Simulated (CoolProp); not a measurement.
A single-stage vapour-compression cycle with the fluid: evaporating at 298.15 K (dew point), condensing at 354.15 K (bubble point), superheat 8 K, subcooling 8 K, compressor efficiency 0.6, no pressure losses. The same conditions are run with several fluids, on thermodynamics alone (safety and materials aside).

The numbers come from the reference Helmholtz-energy equation of state of each fluid (R1234ze(Z): Akasaka 2019; R1336mzz(Z): McLinden 2020; tetrahydrofuran: Fiedler 2023; neopentane: Lemmon 2006; R11: Jacobsen 1992) in CoolProp.

| fluid | cooling COP | pressure ratio | discharge temperature (K) | refrigerating effect (kJ/kg) | volumetric capacity (kJ/m³) |
|---|---|---|---|---|---|
| R1234ze(Z) | 2.61 | 4.96 | 380.0 | 148 | 1260 |
| R1336mzz(Z) | 2.55 | 6.00 | 362.8 | 114 | 563 |
| tetrahydrofuran | 2.86 | 7.45 | 406.9 | 367 | 227 |
| neopentane | 2.46 | 4.39 | 358.8 | 199 | 1030 |
| R11 | 2.77 | 5.05 | 396.1 | 142 | 841 |
